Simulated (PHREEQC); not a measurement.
PHREEQC input (ion-association model, phreeqc.dat):

```
SOLUTION_MASTER_SPECIES
  Tma  Tma+  0  Tma  74.145  # tetramethylammonium, taken as a free cation
SOLUTION_SPECIES
  Tma+ = Tma+
    -log_k 0
    -gamma 4.0 0
SOLUTION 1
  temp 20
  units mol/kgw
  pH 7 charge
  F 0.21312
  Tma 0.00032
  Si 0.0038
  P 0.00047
END
```

Output (species under 1e-08 mol/kgw left out):

```
Initial solution 1.

-----------------------------Solution composition------------------------------

	Elements           Molality       Moles

	F                 2.131e-01   2.131e-01
	P                 4.700e-04   4.700e-04
	Si                3.800e-03   3.800e-03
	Tma               3.200e-04   3.200e-04

----------------------------Description of solution----------------------------

                                       pH  =   1.740      Charge balance
                                       pe  =   4.000
    Specific Conductance (µS/cm,  20°C)  = 6140
                        Density (g/cm³)  =   1.00023
                               Volume (L)  =   1.00419
                        Activity of water  =   0.996
                 Ionic strength (mol/kgw)  =   2.475e-02
                       Mass of water (kg)  =   1.000e+00
                 Total alkalinity (eq/kg)  =  -2.133e-01
                       Temperature (°C)  =  20.00
                  Electrical balance (eq)  =   1.676e-14
 Percent error, 100*(Cat-|An|)/(Cat+|An|)  =   0.00
                               Iterations  =  11
                                  Total H  = 1.112114e+02
                                  Total O  = 5.550810e+01

----------------------------Distribution of species----------------------------

                                               Log       Log       Log    mole V
   Species          Molality    Activity  Molality  Activity     Gamma  cm³/mol

   H+              2.063e-02   1.821e-02    -1.685    -1.740    -0.054      0.00
   H2O             5.551e+01   9.964e-01     1.744    -0.002     0.000     18.05
F             2.131e-01
   HF              1.720e-01   1.730e-01    -0.764    -0.762     0.002     12.26
   F-              8.088e-03   6.925e-03    -2.092    -2.160    -0.067     -1.27
   HF2-            5.119e-03   4.407e-03    -2.291    -2.356    -0.065     21.92
   SiF6-2          3.800e-03   2.122e-03    -2.420    -2.673    -0.253     42.68
P             4.700e-04
   H3PO4           3.219e-04   3.237e-04    -3.492    -3.490     0.002     47.12
   H2PO4-          1.481e-04   1.283e-04    -3.829    -3.892    -0.062     33.46
Si            3.800e-03
   SiF6-2          3.800e-03   2.122e-03    -2.420    -2.673    -0.253     42.68
Tma           3.200e-04
   Tma+            3.200e-04   2.749e-04    -3.495    -3.561    -0.066     (0)

------------------------------Saturation indices-------------------------------

  Phase               SI** log IAP   log K(293 K,   1 atm)

  Chalcedony       -9.53    -13.14   -3.61  SiO2
  H2(g)           -11.52    -14.61   -3.09  H2
  H2O(g)           -1.64     -0.00    1.63  H2O
  O2(g)           -61.95    -64.81   -2.85  O2
  Quartz           -9.09    -13.14   -4.06  SiO2
  SiO2(a)         -10.39    -13.14   -2.75  SiO2

**For a gas, SI = log10(fugacity). Fugacity = pressure * phi / 1 atm.
  For ideal gases, phi = 1.
```

Precipitation was switched off in this run. (CH3)4N+ isn't in the database: it is added as a free cation with an ion size of 4 Å. SiF6-2 is the database's only silicon fluoride. Rows of some solids may be left out of the saturation table. The pe isn't typed and stays at its default of 4, so the indices of metals, sulfur and redox gases mean little. The printed conductance leaves out ions that have no diffusion coefficient in the database.
